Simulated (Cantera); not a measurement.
Cantera run:

```python
import numpy as np
import cantera as ct

gas_names = [...]  # 123 gases of nasa_gas.yaml made of C, H, O, Si
cond_names = """
    C(gr) C6H6(L) C7H8(L) C8H18(L),n-octa H2O(s) H2O(L) Si(cr) Si(L) SiC(b) SiO2(Lqz) SiO2(hqz) SiO2(L)
""".split()


# ... load() reads the species with a 1 bar reference pressure and builds the phases ...
atoms = {
    'SiO2': {'Si': 1, 'O': 2},
    'CO': {'C': 1, 'O': 1},
    'H2': {'H': 2},
}
top_T = {'C(gr)': 4500, 'SiC(b)': 3050}  # K; cautious upper limits of use, not melting points


# ... equilibrate(T, P, feed) seeds the gas with the atoms and calls Mixture.equilibrate('TP', solver="vcs", rtol=1e-11, max_steps=5000) ...
results = []
P = 133.322  # Pa
for T in [1650, 1725, 1800, 1875, 1950, 2025, 2100, 2175, 2250, 2325]:
    for m in [2.5, 3, 3.7, 4.5, 5.4, 6.6, 8.1, 9.9, 12, 15, 18]:
        feed = {'SiO2': 1, 'CO': 0.87, 'H2': m}  # mol
        mix = equilibrate(T, P, feed)
        results.append((T, P, feed, dict(zip(mix.species_names, mix.species_moles))))

for T, P, feed, n in results:
    print(f"{T:7g} {feed['H2']:10.4g}  " + (" + ".join(c for c in cond_names if n.get(c, 0) > 1e-12) or "gas only"))
```

It prints:

```
   1650        2.5  SiO2(hqz)
   1650          3  SiO2(hqz)
   1650        3.7  SiO2(hqz)
   1650        4.5  SiO2(hqz)
   1650        5.4  SiO2(hqz)
   1650        6.6  SiO2(hqz)
   1650        8.1  SiO2(hqz)
   1650        9.9  SiO2(hqz)
   1650         12  SiO2(hqz)
   1650         15  SiO2(hqz)
   1650         18  SiO2(hqz)
   1725        2.5  SiO2(L)
   1725          3  SiO2(L)
   1725        3.7  SiO2(L)
   1725        4.5  SiO2(L)
   1725        5.4  SiO2(L)
   1725        6.6  SiO2(L)
   1725        8.1  SiO2(L)
   1725        9.9  SiO2(L)
   1725         12  SiO2(L)
   1725         15  SiO2(L)
   1725         18  SiO2(L)
   1800        2.5  SiO2(L)
   1800          3  SiO2(L)
   1800        3.7  SiO2(L)
   1800        4.5  SiO2(L)
   1800        5.4  SiO2(L)
   1800        6.6  SiO2(L)
   1800        8.1  SiO2(L)
   1800        9.9  SiO2(L)
   1800         12  SiO2(L)
   1800         15  SiO2(L)
   1800         18  SiO2(L)
   1875        2.5  SiO2(L)
   1875          3  SiO2(L)
   1875        3.7  SiO2(L)
   1875        4.5  SiO2(L)
   1875        5.4  SiO2(L)
   1875        6.6  SiO2(L)
   1875        8.1  SiO2(L)
   1875        9.9  SiO2(L)
   1875         12  gas only
   1875         15  gas only
   1875         18  gas only
   1950        2.5  SiO2(L)
   1950          3  SiO2(L)
   1950        3.7  SiO2(L)
   1950        4.5  SiO2(L)
   1950        5.4  SiO2(L)
   1950        6.6  gas only
   1950        8.1  gas only
   1950        9.9  gas only
   1950         12  gas only
   1950         15  gas only
   1950         18  gas only
   2025        2.5  SiO2(L)
   2025          3  SiO2(L)
   2025        3.7  gas only
   2025        4.5  gas only
   2025        5.4  gas only
   2025        6.6  gas only
   2025        8.1  gas only
   2025        9.9  gas only
   2025         12  gas only
   2025         15  gas only
   2025         18  gas only
   2100        2.5  gas only
   2100          3  gas only
   2100        3.7  gas only
   2100        4.5  gas only
   2100        5.4  gas only
   2100        6.6  gas only
   2100        8.1  gas only
   2100        9.9  gas only
   2100         12  gas only
   2100         15  gas only
   2100         18  gas only
   2175        2.5  gas only
   2175          3  gas only
   2175        3.7  gas only
   2175        4.5  gas only
   2175        5.4  gas only
   2175        6.6  gas only
   2175        8.1  gas only
   2175        9.9  gas only
   2175         12  gas only
   2175         15  gas only
   2175         18  gas only
   2250        2.5  gas only
   2250          3  gas only
   2250        3.7  gas only
   2250        4.5  gas only
   2250        5.4  gas only
   2250        6.6  gas only
   2250        8.1  gas only
   2250        9.9  gas only
   2250         12  gas only
   2250         15  gas only
   2250         18  gas only
   2325        2.5  gas only
   2325          3  gas only
   2325        3.7  gas only
   2325        4.5  gas only
   2325        5.4  gas only
   2325        6.6  gas only
   2325        8.1  gas only
   2325        9.9  gas only
   2325         12  gas only
   2325         15  gas only
   2325         18  gas only
```

Cantera equilibrium calculation (NASA polynomials, part measured and part estimated; ideal gas, pure solids and liquids). The tables hold silica as quartz up to 1696 K and as liquid above; real silica turns to tridymite and cristobalite and melts near 1996 K.
